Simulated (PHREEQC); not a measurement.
Predominance of Ca at 10 °C: total Ca 1e-05 mol/kgw, S(6) 0.00042, in an inert sodium salt; pH is set by adding NaOH or an inert acid, and the ionic strength runs from 0.10 to 0.50 mol/kgw over the map. No CO2 enters from the air. The second axis is log10 of total P in mol/kgw; Ca is present as Ca, under 0.21 atm of O2. Solids allowed: Gypsum, Portlandite, Hydroxyapatite. Others were left out.  Each point names the form that holds most of the Ca.

Equilibrium calculation in PHREEQC: ion-association model, wateq4f.dat.

```
log total P | pH from 2 to 12 in steps of 0.62
  -1.2 | A A A A A A A A D D D C C C C C C
 -1.62 | A A A A A A A A A A A B B C C C C
 -2.03 | A A A A A A A A A A A B B B B C C
 -2.45 | A A A A A A A A A A A A B B B B B
 -2.87 | A A A A A A A A A A A A B B B B B
 -3.28 | A A A A A A A A A A A A B B B B B
  -3.7 | A A A A A A A A A A A A A B B B B
 -4.12 | A A A A A A A A A A A A A B B B B
 -4.53 | A A A A A A A A A A A A A A B B B
 -4.95 | A A A A A A A A A A A A A A A B B
 -5.37 | A A A A A A A A A A A A A A A A B
 -5.78 | A A A A A A A A A A A A A A A A A
  -6.2 | A A A A A A A A A A A A A A A A A
```

Key: A = Ca+2, B = Hydroxyapatite (solid), C = CaPO4-, D = CaHPO4 (aq).

Phases and species missing from the database can't appear, and slow reactions may keep a real system off this map. H3PO4, which wateq4f.dat lacks, is added to it with the constant of phreeqc.dat. At this temperature some constants are extrapolated from 25 °C, and those without enthalpy data are left unchanged.
